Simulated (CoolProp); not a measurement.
The fluid at 372.59 K and 0.213 MPa is throttled through a valve to 0.0927 MPa with no heat exchange. The same conditions are run with several fluids, on thermodynamics alone (safety and materials aside).

Computed with CoolProp (reference Helmholtz-energy equation of state of each fluid (CHF3 (R23): Penoncello 2003; C2F6 (R116): Lemmon 2006; R22: Kamei 1995; R1234ze(E): Thol 2016; R1234ze(Z): Akasaka 2019)).

Rank CHF3 (R23), C2F6 (R116), R22, R1234ze(E), R1234ze(Z) by temperature change (K), highest first.

C2F6 (R116) (-0.5), CHF3 (R23) (-0.8), R1234ze(E) (-1.2), R22 (-1.4), R1234ze(Z) (-2.1)

```csv
fluid,final density (kg/m³)
CHF3 (R23),2.11
C2F6 (R116),4.15
R22,2.61
R1234ze(E),3.46
R1234ze(Z),3.49
```
